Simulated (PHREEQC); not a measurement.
Part of a PHREEQC output (ion-association model, phreeqc.dat) (species under 1e-09 mol/kgw left out):

```
Initial solution 1.

-----------------------------Solution composition------------------------------

	Elements           Molality       Moles

	S(6)              1.400e-02   1.400e-02

----------------------------Description of solution----------------------------

                                       pH  =   1.736      Charge balance
                                       pe  =   4.000
    Specific Conductance (µS/cm,  25°C)  = 7787
                        Density (g/cm³)  =   1.00247
                               Volume (L)  =   0.99891
                        Activity of water  =   0.999
                 Ionic strength (mol/kgw)  =   2.787e-02
                       Mass of water (kg)  =   1.000e+00
                 Total alkalinity (eq/kg)  =  -2.800e-02
                       Temperature (°C)  =  25.00
                           Pressure (atm)  = 100.00
                  Electrical balance (eq)  =  -2.207e-12
 Percent error, 100*(Cat-|An|)/(Cat+|An|)  =  -0.00
                               Iterations  =   9
                                  Total H  = 1.110404e+02
                                  Total O  = 5.556222e+01

----------------------------Distribution of species----------------------------

                                               Log       Log       Log    mole V
   Species          Molality    Activity  Molality  Activity     Gamma  cm³/mol

   H+              2.093e-02   1.837e-02    -1.679    -1.736    -0.057      0.00
   H2O             5.551e+01   9.994e-01     1.744    -0.000     0.000     17.99
S(6)          1.400e-02
   HSO4-           7.066e-03   6.036e-03    -2.151    -2.219    -0.068     40.19
   SO4-2           6.934e-03   3.749e-03    -2.159    -2.426    -0.267     14.57

------------------------------Saturation indices-------------------------------

  Phase               SI** log IAP   log K(298 K, 100 atm)

  H2(g)           -11.52    -14.67   -3.15  H2
  H2O(g)           -1.47     -0.00    1.47  H2O
  O2(g)           -60.18    -63.13   -2.95  O2

**For a gas, SI = log10(fugacity). Fugacity = pressure * phi / 1 atm.
  For ideal gases, phi = 1.
```

Question: What share of the S does its main species hold, and what mean charge does dissolved S carry?

Answer: HSO4- holds 50 % of the S; over all its species the charge per S is -1.50.

No solid was allowed to form. Under pressure, the constants of complexes without a molar volume in the database are unreliable. Rows of some solids may be left out of the saturation table. The pe isn't typed and stays at its default of 4, so the indices of metals, sulfur and redox gases mean little. Solids without a molar volume get a wrong pressure term in the table.
